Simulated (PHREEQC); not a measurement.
PHREEQC input (ion-association model, wateq4f.dat):

```
SOLUTION_SPECIES
  PO4-3 + 3H+ = H3PO4  # constants of phreeqc.dat
    -log_k 21.721
    -delta_h -10.1 kJ
SOLUTION 1
  temp 25
  units mmol/kgw
  pH 7 charge
  F 2.554
  N(-3) 0.077
  Si 0.00025
  P 41
END
```

Output:

```
Initial solution 1.

-----------------------------Solution composition------------------------------

	Elements           Molality       Moles

	F                 2.554e-03   2.554e-03
	N(-3)             7.700e-05   7.700e-05
	P                 4.100e-02   4.100e-02
	Si                2.500e-07   2.500e-07

----------------------------Description of solution----------------------------

                                       pH  =   1.871      Charge balance
                                       pe  =   4.000
                        Activity of water  =   0.999
                 Ionic strength (mol/kgw)  =   1.503e-02
                       Mass of water (kg)  =   1.000e+00
                 Total alkalinity (eq/kg)  =  -4.348e-02
                       Temperature (°C)  =  25.00
                  Electrical balance (eq)  =   3.671e-17
 Percent error, 100*(Cat-|An|)/(Cat+|An|)  =   0.00
                               Iterations  =  13
                                  Total H  = 1.111382e+02
                                  Total O  = 5.567022e+01

----------------------------Distribution of species----------------------------

                                               Log       Log       Log    mole V
   Species          Molality    Activity  Molality  Activity     Gamma  cm³/mol

   H+              1.495e-02   1.345e-02    -1.825    -1.871    -0.046      0.00
   OH-             8.435e-13   7.435e-13   -12.074   -12.129    -0.055     (0)
   H2O             5.551e+01   9.990e-01     1.744    -0.000     0.000     18.07
F             2.554e-03
   HF              2.387e-03   2.395e-03    -2.622    -2.621     0.002     (0)
   F-              1.347e-04   1.187e-04    -3.871    -3.925    -0.055     (0)
   H2F2            1.490e-05   1.495e-05    -4.827    -4.825     0.002     (0)
   HF2-            1.238e-06   1.091e-06    -5.907    -5.962    -0.055     (0)
   SiF6-2          4.605e-08   2.851e-08    -7.337    -7.545    -0.208     (0)
H(0)          2.553e-15
   H2              1.276e-15   1.281e-15   -14.894   -14.893     0.002     (0)
N(-3)         7.700e-05
   NH4+            7.700e-05   6.809e-05    -4.114    -4.167    -0.053     (0)
   NH3             2.885e-12   2.885e-12   -11.540   -11.540     0.000     (0)
O(0)          0.000e+00
   O2              0.000e+00   0.000e+00   -62.597   -62.596     0.002     (0)
P             4.100e-02
   H3PO4           2.611e-02   2.620e-02    -1.583    -1.582     0.002     (0)
   H2PO4-          1.489e-02   1.323e-02    -1.827    -1.878    -0.051     (0)
   HPO4-2          9.862e-08   6.107e-08    -7.006    -7.214    -0.208     (0)
   PO4-3           6.018e-18   2.047e-18   -17.221   -17.689    -0.468     (0)
Si            2.500e-07
   H4SiO4          2.040e-07   2.047e-07    -6.690    -6.689     0.002     (0)
   SiF6-2          4.605e-08   2.851e-08    -7.337    -7.545    -0.208     (0)
   H3SiO4-         2.540e-15   2.244e-15   -14.595   -14.649    -0.054     (0)
   H2SiO4-2        1.821e-26   1.135e-26   -25.740   -25.945    -0.205     (0)

------------------------------Saturation indices-------------------------------

  Phase               SI** log IAP   log K(298 K,   1 atm)

  Chalcedony       -3.14     -6.69   -3.55  SiO2
  Cristobalite     -3.10     -6.69   -3.59  SiO2
  H2(g)           -11.74    -14.89   -3.15  H2
  H2O(g)           -1.51     -0.00    1.51  H2O
  NH3(g)          -13.31    -11.54    1.77  NH3
  O2(g)           -59.70    -62.60   -2.89  O2
  Quartz           -2.71     -6.69   -3.98  SiO2
  Silicagel        -3.67     -6.69   -3.02  SiO2
  SiO2(a)          -3.98     -6.69   -2.71  SiO2

**For a gas, SI = log10(fugacity). Fugacity = pressure * phi / 1 atm.
  For ideal gases, phi = 1.
```

No solid was allowed to form. H3PO4, which wateq4f.dat lacks, is added to it with the constant of phreeqc.dat. SiF6-2 is the database's only silicon fluoride. Rows of some solids may be left out of the saturation table. The pe isn't typed and stays at its default of 4, so the indices of metals, sulfur and redox gases mean little.
